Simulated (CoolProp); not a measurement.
The fluid at 298.15 K and 0.806 MPa flows at 3.4 m/s in a round tube of 2 mm bore and 0.25 µm roughness, fully developed (64/Re and Nu = 3.66 if laminar; Colebrook and Gnielinski if turbulent). The same conditions are run with several fluids, on thermodynamics alone (safety and materials aside).

Model: reference Helmholtz-energy equation of state of each fluid (n-pentane: Thol 2019; m-xylene: Zhou 2012; R1234ze(E): Thol 2016; R236FA: Pan 2012; c-C4F8 (RC318): Platzer 1990), in CoolProp. The equations of Platzer and Polt are older, rougher fits.

Rank n-pentane, m-xylene, R1234ze(E), R236FA, c-C4F8 (RC318) by Reynolds number, highest first.

R1234ze(E) (41900), R236FA (32100), c-C4F8 (RC318) (27800), n-pentane (23300), m-xylene (10000)

```json
[
 {"fluid": "n-pentane", "Darcy friction factor": "0.0252", "pressure drop (Pa/m)": "45400", "heat-transfer coefficient (W/(m² K))": "7370", "mass flow (kg/h)": "23.9"},
 {"fluid": "m-xylene", "Darcy friction factor": "0.0311", "pressure drop (Pa/m)": "77300", "heat-transfer coefficient (W/(m² K))": "5310", "mass flow (kg/h)": "33.1"},
 {"fluid": "R1234ze(E)", "Darcy friction factor": "0.0221", "pressure drop (Pa/m)": "74500", "heat-transfer coefficient (W/(m² K))": "7890", "mass flow (kg/h)": "44.8"},
 {"fluid": "R236FA", "Darcy friction factor": "0.0235", "pressure drop (Pa/m)": "92400", "heat-transfer coefficient (W/(m² K))": "7110", "mass flow (kg/h)": "52.4"},
 {"fluid": "c-C4F8 (RC318)", "Darcy friction factor": "0.0242", "pressure drop (Pa/m)": "105000", "heat-transfer coefficient (W/(m² K))": "6210", "mass flow (kg/h)": "57.7"}
]
```

Transport values come from each fluid's own correlations; those of n-pentane, R1234ze(E), R236FA, c-C4F8 (RC318) are estimates that may be off by 10 % or more.
